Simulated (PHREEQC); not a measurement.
PHREEQC input (ion-association model, phreeqc.dat):

```
SOLUTION 1
  temp 10
  units mol/kgw
  pH 7 charge
  S(6) 0.11
  Na 0.11
  N(-3) 7.5e-05
END
```

Output (species under 1e-10 mol/kgw left out):

```
Initial solution 1.

-----------------------------Solution composition------------------------------

	Elements           Molality       Moles

	N(-3)             7.500e-05   7.500e-05
	Na                1.100e-01   1.100e-01
	S(6)              1.100e-01   1.100e-01

----------------------------Description of solution----------------------------

                                       pH  =   1.370      Charge balance
                                       pe  =   4.000
    Specific Conductance (µS/cm,  10°C)  = 17646
                        Density (g/cm³)  =   1.01012
                               Volume (L)  =   1.00306
                        Activity of water  =   0.995
                 Ionic strength (mol/kgw)  =   2.035e-01
                       Mass of water (kg)  =   1.000e+00
                 Total alkalinity (eq/kg)  =  -1.099e-01
                       Temperature (°C)  =  10.00
                  Electrical balance (eq)  =  -5.822e-11
 Percent error, 100*(Cat-|An|)/(Cat+|An|)  =  -0.00
                               Iterations  =   8
                                  Total H  = 1.111227e+02
                                  Total O  = 5.594622e+01

----------------------------Distribution of species----------------------------

                                               Log       Log       Log    mole V
   Species          Molality    Activity  Molality  Activity     Gamma  cm³/mol

   H+              5.326e-02   4.264e-02    -1.274    -1.370    -0.097      0.00
   H2O             5.551e+01   9.955e-01     1.744    -0.002     0.000     18.02
N(-3)         7.500e-05
   NH4+            6.444e-05   4.415e-05    -4.191    -4.355    -0.164     17.59
   NH4SO4-         1.056e-05   7.928e-06    -4.976    -5.101    -0.124     33.16
Na            1.100e-01
   Na+             1.034e-01   7.781e-02    -0.985    -1.109    -0.124     -1.87
   NaSO4-          6.560e-03   4.917e-03    -2.183    -2.308    -0.125     17.60
S(6)          1.100e-01
   HSO4-           5.666e-02   4.255e-02    -1.247    -1.371    -0.124     39.23
   SO4-2           4.677e-02   1.394e-02    -1.330    -1.856    -0.526     13.12
   NaSO4-          6.560e-03   4.917e-03    -2.183    -2.308    -0.125     17.60
   NH4SO4-         1.056e-05   7.928e-06    -4.976    -5.101    -0.124     33.16

------------------------------Saturation indices-------------------------------

  Phase               SI** log IAP   log K(283 K,   1 atm)

  H2(g)           -10.77    -13.82   -3.05  H2
  H2O(g)           -1.91     -0.00    1.91  H2O
  NH3(g)          -14.84    -12.71    2.13  NH3
  O2(g)           -67.07    -69.84   -2.77  O2

**For a gas, SI = log10(fugacity). Fugacity = pressure * phi / 1 atm.
  For ideal gases, phi = 1.
```

Precipitation was switched off in this run. Species that the database lacks are ignored. Away from 25 °C the constants follow the database's enthalpies or fits; those with neither stay at their 25 °C values. Rows of some solids may be left out of the saturation table. The pe isn't typed and stays at its default of 4, so the indices of metals, sulfur and redox gases mean little. Solids whose constants lack an enthalpy keep their 25 °C log K in the table.
